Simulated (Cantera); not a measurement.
A Cantera script and what it prints.

```python
import numpy as np
import cantera as ct

gas_names = """
    C CCL CCLF3 CCL2 CCL2F2 CCL3 CCL3F CCL4 CF CF2 CF3 CF4 CH CHCL CHCLF2 CHCL2F CHCL3 CHF3 CH2 CH2CLF
    CH2CL2 CH2F2 CH3 CH3CL CH3F CH4 C2 C2CL2 C2CL4 C2CL6 C2F2 C2F4 C2H C2HCL C2HF C2H2,acetylene
    C2H2,vinylidene C2H3,vinyl C2H4 C2H5 C2H6 C3 C3H3,propargyl C3H4,allene C3H4,propyne C3H4,cyclo-
    C3H5,allyl C3H6,propylene C3H6,cyclo- C3H7,n-propyl C3H7,i-propyl C3H8 C4 C4H2 C4H4,1,3-cyclo-
    C4H6,butadiene C4H6,2-butyne C4H6,cyclo- C4H8,1-butene C4H8,cis2-buten C4H8,tr2-butene
    C4H8,isobutene C4H8,cyclo- C4H9,n-butyl C4H9,i-butyl C4H9,s-butyl C4H9,t-butyl C4H10,isobutane
    C4H10,n-butane C5 C5H6,1,3cyclo- C5H8,cyclo- C5H10,1-pentene C5H10,cyclo- C5H11,pentyl
    C5H11,t-pentyl C5H12,n-pentane C5H12,i-pentane CH3C(CH3)2CH3 C6H2 C6H5,phenyl C6H6 C6H10,cyclo-
    C6H12,1-hexene C6H12,cyclo- C6H13,n-hexyl C7H7,benzyl C7H8 C7H14,1-heptene C7H15,n-heptyl
    C7H16,n-heptane C8H8,styrene C8H10,ethylbenz C8H16,1-octene C8H17,n-octyl C8H18,isooctane
    C8H18,n-octane C9H19,n-nonyl C10H8,naphthale C10H21,n-decyl C12H9,o-bipheny C12H10,bipheny CL CLF
    CLF3 CL2 F F2 H HCL HF H2 H2F2 H3F3 H4F4 H5F5 H6F6 H7F7
""".split()
cond_names = """
    C(gr) C6H6(L) C7H8(L) C8H18(L),n-octa
""".split()


def load(file, names, dense=False):
    # The tables refer to 1 bar. Condensed volumes are neglected.
    table = {s.name: s for s in ct.Species.list_from_file(file)}
    out = []
    for n in names:
        d = dict(table[n].input_data)
        d["thermo"] = dict(d["thermo"], **{"reference-pressure": 1e5})
        if dense:
            d["equation-of-state"] = {"model": "constant-volume", "density": "1e6 g/cm^3"}
        out.append(ct.Species.from_dict(d))
    return out


gas = ct.Solution(thermo="ideal-gas", species=load("nasa_gas.yaml", gas_names))
cond = {s.name: ct.Solution(thermo="fixed-stoichiometry", species=[s], name=s.name)
        for s in load("nasa_condensed.yaml", cond_names, dense=True)}
atoms = {
    'c-C4F8': {'C': 4, 'F': 8},
    'HCl': {'H': 1, 'CL': 1},
    'H2': {'H': 2},
}
top_T = {'C(gr)': 4500}  # K; cautious upper limits of use, not melting points


def equilibrate(T, P, feed):
    n = {}
    for name, mol in feed.items():
        for a, k in atoms[name].items():
            n[a] = n.get(a, 0.0) + k * mol
    gas.TPX = T, P, n
    mass = sum(n.values()) * gas.mean_molecular_weight
    gas.equilibrate("TP")
    valid = [c for c in cond.values() if c.min_temp <= T <= top_T.get(c.name, c.max_temp)]
    mix = ct.Mixture([(gas, mass / gas.mean_molecular_weight)] + [(c, 0.0) for c in valid])
    mix.T, mix.P = T, P
    mix.equilibrate("TP", solver="vcs", rtol=1e-11, max_steps=5000)
    return mix


results = []
T = 1748  # K
P = 1333.22  # Pa
for m in [0.011, 0.038, 0.066, 0.094, 0.12, 0.15, 0.18]:
    feed = {'c-C4F8': 1, 'HCl': m, 'H2': 1.5}  # mol
    mix = equilibrate(T, P, feed)
    results.append((T, P, feed, dict(zip(mix.species_names, mix.species_moles))))

top = {s: max(r[3][s] / sum(r[3][g] for g in gas_names) for r in results) for s in gas_names}
cols = sorted((s for s in top if top[s] > 0.0001), key=lambda s: -top[s])[:5]
seen = [c for c in cond_names if any(r[3].get(c, 0) > 1e-12 for r in results)]
print("log10 of partial pressures in bar; condensed amounts in mol")
print(f"{'n(HCl)':>10s}" + "".join(f"{s[:9]:>10s}" for s in cols + seen))
for T, P, feed, n in results:
    ng = sum(n[g] for g in gas_names)
    print(f"{feed['HCl']:10.4g}" + "".join(f"{np.log10(max(n[s] / ng * P / 1e5, 1e-99)):10.3f}" for s in cols)
          + "".join(f"{n.get(c, 0):10.4g}" for c in seen))
```

It prints:

```
log10 of partial pressures in bar; condensed amounts in mol
    n(HCl)        HF       CF4        CL       CF2       HCL     C(gr)
     0.011    -2.028    -2.415    -4.505    -4.201    -5.571     2.743
     0.038    -2.029    -2.422    -3.972    -4.205    -5.038     2.749
     0.066    -2.030    -2.429    -3.738    -4.208    -4.803     2.756
     0.094    -2.031    -2.436    -3.590    -4.212    -4.654     2.762
      0.12    -2.032    -2.443    -3.490    -4.215    -4.553     2.768
      0.15    -2.033    -2.450    -3.399    -4.219    -4.461     2.775
      0.18    -2.034    -2.458    -3.325    -4.222    -4.386     2.782
```

Cantera equilibrium calculation (NASA polynomials, part measured and part estimated; ideal gas, pure solids and liquids). The feed counts by its element totals alone. Gases not in the tables: C2F6 and larger saturated fluorocarbons.
